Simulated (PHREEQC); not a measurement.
0.017 g of hydrous ferric oxide (600 m²/g; 0.2 weak and 0.005 strong sites per Fe, Dzombak-Morel constants, diffuse double layer) in 1 kg of water with 0.05 mol/kgw of an inert sodium salt and 4.9e-08 mol CdCl2, at 25 °C; the pH is set by adding NaOH or the inert anion's acid. O2 is buffered at 0.21 atm. CO2 from the air is kept out. Precipitation was switched off in this run.

All values are PHREEQC results (ion-association model, wateq4f.dat), not measurements.

Q: Predict Cd sorbed (%), surface charge σ (C/m²) at pH = 3, 8.5, 9.

A: 
```json
[
 {"pH": "3", "Cd sorbed (%)": "0.0", "surface charge σ (C/m²)": "0.357"},
 {"pH": "8.5", "Cd sorbed (%)": "99.8", "surface charge σ (C/m²)": "-0.010"},
 {"pH": "9", "Cd sorbed (%)": "100.0", "surface charge σ (C/m²)": "-0.026"}
]
```

The oxide is taken as insoluble; below pH 4 it would dissolve.
